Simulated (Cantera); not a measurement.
A Cantera script and what it prints.

```python
import numpy as np
import cantera as ct

gas_names = """
    C CCL CCL2 CCL3 CCL4 CH CHCL CHCL3 CH2 CH2CL2 CH3 CH3CL CH4 C2 C2CL2 C2CL4 C2CL6 C2H C2HCL
    C2H2,acetylene C2H2,vinylidene C2H3,vinyl C2H4 C2H5 C2H6 C3 C3H3,propargyl C3H4,allene C3H4,propyne
    C3H4,cyclo- C3H5,allyl C3H6,propylene C3H6,cyclo- C3H7,n-propyl C3H7,i-propyl C3H8 C4 C4H2
    C4H4,1,3-cyclo- C4H6,butadiene C4H6,2-butyne C4H6,cyclo- C4H8,1-butene C4H8,cis2-buten
    C4H8,tr2-butene C4H8,isobutene C4H8,cyclo- C4H9,n-butyl C4H9,i-butyl C4H9,s-butyl C4H9,t-butyl
    C4H10,isobutane C4H10,n-butane C5 C5H6,1,3cyclo- C5H8,cyclo- C5H10,1-pentene C5H10,cyclo-
    C5H11,pentyl C5H11,t-pentyl C5H12,n-pentane C5H12,i-pentane CH3C(CH3)2CH3 C6H2 C6H5,phenyl C6H6
    C6H10,cyclo- C6H12,1-hexene C6H12,cyclo- C6H13,n-hexyl C7H7,benzyl C7H8 C7H14,1-heptene
    C7H15,n-heptyl C7H16,n-heptane C8H8,styrene C8H10,ethylbenz C8H16,1-octene C8H17,n-octyl
    C8H18,isooctane C8H18,n-octane C9H19,n-nonyl C10H8,naphthale C10H21,n-decyl C12H9,o-bipheny
    C12H10,bipheny CL CL2 H HCL H2 Si SiC SiC2 SiC4H12 SiCL SiCL2 SiCL3 SiCL4 SiH SiHCL3 SiH2 SiH2CL2
    SiH3 SiH3CL SiH4 Si2 Si2C Si3
""".split()
cond_names = """
    C(gr) C6H6(L) C7H8(L) C8H18(L),n-octa Si(cr) Si(L) SiC(b)
""".split()


def load(file, names, dense=False):
    # The tables refer to 1 bar. Condensed volumes are neglected.
    table = {s.name: s for s in ct.Species.list_from_file(file)}
    out = []
    for n in names:
        d = dict(table[n].input_data)
        d["thermo"] = dict(d["thermo"], **{"reference-pressure": 1e5})
        if dense:
            d["equation-of-state"] = {"model": "constant-volume", "density": "1e6 g/cm^3"}
        out.append(ct.Species.from_dict(d))
    return out


gas = ct.Solution(thermo="ideal-gas", species=load("nasa_gas.yaml", gas_names))
cond = {s.name: ct.Solution(thermo="fixed-stoichiometry", species=[s], name=s.name)
        for s in load("nasa_condensed.yaml", cond_names, dense=True)}
atoms = {
    'CCl4': {'C': 1, 'CL': 4},
    'Si': {'Si': 1},
    'H2': {'H': 2},
}
top_T = {'C(gr)': 4500, 'SiC(b)': 3050}  # K; cautious upper limits of use, not melting points


def equilibrate(T, P, feed):
    n = {}
    for name, mol in feed.items():
        for a, k in atoms[name].items():
            n[a] = n.get(a, 0.0) + k * mol
    gas.TPX = T, P, n
    mass = sum(n.values()) * gas.mean_molecular_weight
    gas.equilibrate("TP")
    valid = [c for c in cond.values() if c.min_temp <= T <= top_T.get(c.name, c.max_temp)]
    mix = ct.Mixture([(gas, mass / gas.mean_molecular_weight)] + [(c, 0.0) for c in valid])
    mix.T, mix.P = T, P
    mix.equilibrate("TP", solver="vcs", rtol=1e-11, max_steps=5000)
    return mix


results = []
feed = {'CCl4': 1, 'Si': 1.3, 'H2': 3.5}  # mol
T = 823.15  # K
P = 1  # Pa
mix = equilibrate(T, P, feed)
results.append((T, P, feed, dict(zip(mix.species_names, mix.species_moles))))
print(gas.report(threshold=1e-05))
for i in range(1, mix.n_phases):
    print(f"{mix.phase(i).name:16s} {mix.phase_moles(i):12.5e} mol")
```

Output:

```
       temperature   823.15 K
          pressure   1 Pa
           density   4.9763e-06 kg/m^3
  mean mol. weight   34.058 kg/kmol
   phase of matter   gas

                          1 kg             1 kmol
                     ---------------   ---------------
          enthalpy       -2.7204e+06       -9.2652e+07  J
   internal energy       -2.9214e+06       -9.9496e+07  J
           entropy            9281.6        3.1611e+05  J/K
    Gibbs function       -1.0361e+07       -3.5286e+08  J
 heat capacity c_p            1160.5             39525  J/K
 heat capacity c_v            916.39             31210  J/K

                      mass frac. Y      mole frac. X     chem. pot. / RT
                     ---------------   ---------------   ---------------
               HCL           0.33456           0.31254           -49.973
                H2          0.033185           0.56062           -29.136
             SiCL2        3.2874e-05        1.1311e-05           -83.835
             SiCL3        0.00049849        0.00012629           -119.24
             SiCL4           0.63063           0.12643           -154.65
            SiHCL3         0.0010903        0.00027417           -133.81
     [ +103 minor]        1.5275e-06        2.9783e-06

C(gr)             3.19109e-01 mol
Si(cr)            0.00000e+00 mol
SiC(b)            6.80877e-01 mol
```

Method: chemical equilibrium by Gibbs-energy minimisation in Cantera with the NASA 1993 tables (ideal gas, pure condensed phases). The tables' values for SiCl3 are old estimates; treat these amounts as uncertain.
